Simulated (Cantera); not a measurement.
Cantera with NASA thermochemical tables; ideal gases at 1 bar, condensed phases pure. Values are per mole of reaction as written; species without (g) are pure solids or liquids, kept so even where they would boil at 1 bar.

Problem. Between 1025 and 1525 K, where is each reaction favourable under standard conditions?
- 7 O(g) + 2 BN ⇌ 2 NO2(g) + B2O3

Solution. 
- 7 O(g) + 2 BN ⇌ 2 NO2(g) + B2O3: ΔG° is -1798 kJ at 1025 K and -1487 kJ at 1525 K; it stays negative (K > 1). ΔH° is -2436 kJ and ΔS° -622 J/K at 1525 K.
